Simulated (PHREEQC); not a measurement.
PHREEQC input (ion-association model, wateq4f.dat):

```
SOLUTION 1
  temp 80
  units mol/kgw
  pH 7 charge
  Cl 0.0022
  Pb 0.0011
  N(5) 0.00024
  K 0.00024
END
```

Output:

```
Initial solution 1.

-----------------------------Solution composition------------------------------

	Elements           Molality       Moles

	Cl                2.200e-03   2.200e-03
	K                 2.400e-04   2.400e-04
	N(5)              2.400e-04   2.400e-04
	Pb                1.100e-03   1.100e-03

----------------------------Description of solution----------------------------

                                       pH  =   5.422      Charge balance
                                       pe  =   4.000
                        Activity of water  =   1.000
                 Ionic strength (mol/kgw)  =   3.177e-03
                       Mass of water (kg)  =   1.000e+00
                 Total alkalinity (eq/kg)  =   6.644e-16
                       Temperature (°C)  =  80.00
                  Electrical balance (eq)  =   3.446e-14
 Percent error, 100*(Cat-|An|)/(Cat+|An|)  =   0.00
                               Iterations  =   6
                                  Total H  = 1.110124e+02
                                  Total O  = 5.550694e+01

----------------------------Distribution of species----------------------------

                                               Log       Log       Log    mole V
   Species          Molality    Activity  Molality  Activity     Gamma  cm³/mol

   H+              4.028e-06   3.781e-06    -5.395    -5.422    -0.027      0.00
   OH-             6.926e-08   6.461e-08    -7.160    -7.190    -0.030     (0)
   H2O             5.551e+01   9.999e-01     1.744    -0.000     0.000     18.54
Cl            2.200e-03
   Cl-             2.023e-03   1.887e-03    -2.694    -2.724    -0.030     (0)
   PbCl+           1.770e-04   1.652e-04    -3.752    -3.782    -0.030     (0)
   PbCl2           2.074e-07   2.076e-07    -6.683    -6.683     0.000     (0)
   PbCl3-          4.439e-10   4.143e-10    -9.353    -9.383    -0.030     (0)
   PbCl4-2         7.048e-13   5.350e-13   -12.152   -12.272    -0.120     (0)
H(0)          1.274e-22
   H2              6.370e-23   6.375e-23   -22.196   -22.196     0.000     (0)
K             2.400e-04
   K+              2.400e-04   2.239e-04    -3.620    -3.650    -0.030     (0)
N(5)          2.400e-04
   NO3-            2.376e-04   2.215e-04    -3.624    -3.655    -0.030     (0)
   PbNO3+          2.441e-06   2.278e-06    -5.612    -5.642    -0.030     (0)
O(0)          1.983e-33
   O2              9.913e-34   9.920e-34   -33.004   -33.003     0.000     (0)
Pb            1.100e-03
   Pb+2            9.163e-04   6.955e-04    -3.038    -3.158    -0.120     (0)
   PbCl+           1.770e-04   1.652e-04    -3.752    -3.782    -0.030     (0)
   PbOH+           3.842e-06   3.586e-06    -5.415    -5.445    -0.030     (0)
   PbNO3+          2.441e-06   2.278e-06    -5.612    -5.642    -0.030     (0)
   PbCl2           2.074e-07   2.076e-07    -6.683    -6.683     0.000     (0)
   Pb2OH+3         1.038e-07   5.584e-08    -6.984    -7.253    -0.269     (0)
   Pb3(OH)4+2      3.028e-09   2.298e-09    -8.519    -8.639    -0.120     (0)
   PbCl3-          4.439e-10   4.143e-10    -9.353    -9.383    -0.030     (0)
   Pb(OH)2         3.687e-10   3.690e-10    -9.433    -9.433     0.000     (0)
   PbCl4-2         7.048e-13   5.350e-13   -12.152   -12.272    -0.120     (0)
   Pb(OH)3-        1.200e-15   1.120e-15   -14.921   -14.951    -0.030     (0)
   Pb(OH)4-2       8.942e-22   6.787e-22   -21.049   -21.168    -0.120     (0)

------------------------------Saturation indices-------------------------------

  Phase               SI** log IAP   log K(353 K,   1 atm)

  Cotunnite        -4.48     -8.61   -4.13  PbCl2
  H2(g)           -18.84    -22.20   -3.35  H2
  H2O(g)           -0.31     -0.00    0.31  H2O
  Litharge         -3.16      7.69   10.85  PbO
  Massicot         -3.31      7.69   10.99  PbO
  Minium          -20.05     41.91   61.96  Pb3O4
  O2(g)           -29.90    -33.00   -3.11  O2
  Pb(OH)2           1.13      7.69    6.55  Pb(OH)2
  Pb2O(OH)2       -10.83     15.37   26.20  PbO:Pb(OH)2
  Pb2O3           -26.82     34.22   61.04  Pb2O3
  PbMetal         -15.47    -11.16    4.32  Pb
  PbO:0.3H2O       -5.29      7.69   12.98  PbO:0.33H2O
  Plattnerite     -14.69     26.53   41.23  PbO2

**For a gas, SI = log10(fugacity). Fugacity = pressure * phi / 1 atm.
  For ideal gases, phi = 1.
```

This is a speciation only: nothing precipitates in the calculation. Examples of supersaturated solids here: Pb(OH)2. Others may be too. Away from 25 °C the constants follow the database's enthalpies or fits; those with neither stay at their 25 °C values. Rows of some solids may be left out of the saturation table. The pe isn't typed and stays at its default of 4, so the indices of metals, sulfur and redox gases mean little. Solids whose constants lack an enthalpy keep their 25 °C log K in the table.
